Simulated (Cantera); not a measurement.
Input: 1 mol Fe, a varied amount of NH3, 2.2 mol CO, 0.25 mol SO2, at 0.420 bar.

Method: chemical equilibrium by Gibbs-energy minimisation in Cantera with the NASA 1993 tables (ideal gas, pure condensed phases). Candidate condensed phases: C, C6H6, C7H8, C8H18, Fe, Fe(CO)5, FeO, Fe(OH)2, Fe(OH)3, FeS, FeSO4, FeS2, Fe2O3, Fe2(SO4)3, Fe3O4, H2O, H2SO4, S; 154 gas species. Metal and sulfide melt together well below either melting point, which pure phases cannot show. Mutual solubility and eutectic melting of coexisting phases are not modelled. FeS: taken at fixed stoichiometry. Kinetics and transport are ignored.

Stable condensed phases, one row left out:

```
T in K \ n(NH3) in mol
         0.79  1.2  1.7  2.4  3.5  5.1  7.4   11   15
   1623     A    A    A    A    A    A    A    B    B
   1573     A    A    A    A    A    A    A    B    B
   1523     A    A    A    A    A    A    A    B    B
   1473     A    A    A    A    A    A    A    A    B
   1373     A    A    A    A    A    A    A    A    A
   1323     A    A    A    A    A    A    A    A    A
   1273     A    A    A    A    A    A    A    A    A
   1223     A    A    A    A    A    A    A    A    A
   1173     A    A    A    A    A    A    A    A    A
   1123     A    A    A    A    A    A    A    A    A
   1073     A    A    A    A    A    A    A    A    A
```

A: Fe + FeS; B: Fe.

Task: Give the row for 1423 K.

Result: 0.79: Fe + FeS; 1.2: Fe + FeS; 1.7: Fe + FeS; 2.4: Fe + FeS; 3.5: Fe + FeS; 5.1: Fe + FeS; 7.4: Fe + FeS; 11: Fe + FeS; 15: Fe.
